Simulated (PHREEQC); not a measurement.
PHREEQC input (ion-association model, wateq4f.dat):

```
SOLUTION 1
  temp 25
  units mol/kgw
  pH 7 charge
  Cs 0.39
  C(4) 0.00027
END
```

Output:

```
Initial solution 1.

-----------------------------Solution composition------------------------------

	Elements           Molality       Moles

	C(4)              2.700e-04   2.700e-04
	Cs                3.900e-01   3.900e-01

----------------------------Description of solution----------------------------

                                       pH  =  13.410      Charge balance
                                       pe  =   4.000
                        Activity of water  =   0.987
                 Ionic strength (mol/kgw)  =   3.903e-01
                       Mass of water (kg)  =   1.000e+00
                 Total alkalinity (eq/kg)  =   3.900e-01
                       Total CO2 (mol/kg)  =   2.700e-04
                       Temperature (°C)  =  25.00
                  Electrical balance (eq)  =  -2.237e-14
 Percent error, 100*(Cat-|An|)/(Cat+|An|)  =  -0.00
                               Iterations  =  10
                                  Total H  = 1.114019e+02
                                  Total O  = 5.589649e+01

----------------------------Distribution of species----------------------------

                                               Log       Log       Log    mole V
   Species          Molality    Activity  Molality  Activity     Gamma  cm³/mol

   OH-             3.895e-01   2.541e-01    -0.410    -0.595    -0.185     (0)
   H+              5.030e-14   3.887e-14   -13.298   -13.410    -0.112      0.00
   H2O             5.551e+01   9.867e-01     1.744    -0.006     0.000     18.07
C(4)          2.700e-04
   CO3-2           2.699e-04   6.709e-05    -3.569    -4.173    -0.605     (0)
   HCO3-           7.876e-08   5.561e-08    -7.104    -7.255    -0.151     (0)
   CO2             4.503e-15   4.926e-15   -14.347   -14.308     0.039     (0)
Cs            3.900e-01
   Cs+             3.900e-01   2.849e-01    -0.409    -0.545    -0.136     (0)
H(0)          1.956e-38
   H2              9.778e-39   1.070e-38   -38.010   -37.971     0.039     (0)
O(0)          6.484e-17
   O2              3.242e-17   3.547e-17   -16.489   -16.450     0.039     (0)

------------------------------Saturation indices-------------------------------

  Phase               SI** log IAP   log K(298 K,   1 atm)

  CO2(g)          -12.84    -14.31   -1.47  CO2
  H2(g)           -34.82    -37.97   -3.15  H2
  H2O(g)           -1.52     -0.01    1.51  H2O
  O2(g)           -13.56    -16.45   -2.89  O2

**For a gas, SI = log10(fugacity). Fugacity = pressure * phi / 1 atm.
  For ideal gases, phi = 1.
```

No solid was allowed to form. Rows of some solids may be left out of the saturation table. The pe isn't typed and stays at its default of 4, so the indices of metals, sulfur and redox gases mean little.
